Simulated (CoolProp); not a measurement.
A simple Rankine cycle with acetone: condensing at 303.15 K, boiler at 1.52 MPa, turbine inlet 453.1 K, turbine efficiency 0.9, pump efficiency 0.7, no recuperator. Each further row changes one setting.

Model: reference Helmholtz-energy equation of state, Lemmon 2006, in CoolProp. It is a short technical equation, of lower accuracy than the large ones.

```tsv
case	thermal efficiency (%)	net work (kJ/kg)	heat in (kJ/kg)	turbine exit temperature (K)	volume ratio over the turbine
as stated	22.4	157	703	314.9	35.3
turbine inlet 473.1 K	22.8	170	748	337.4	34.5
condensing temperature 295.15 K	23.6	170	720	304.6	48.3
boiler pressure 1.06 MPa	21.0	152	725	333.6	23.8
turbine efficiency 0.8	19.8	139	703	327.4	36.9
```
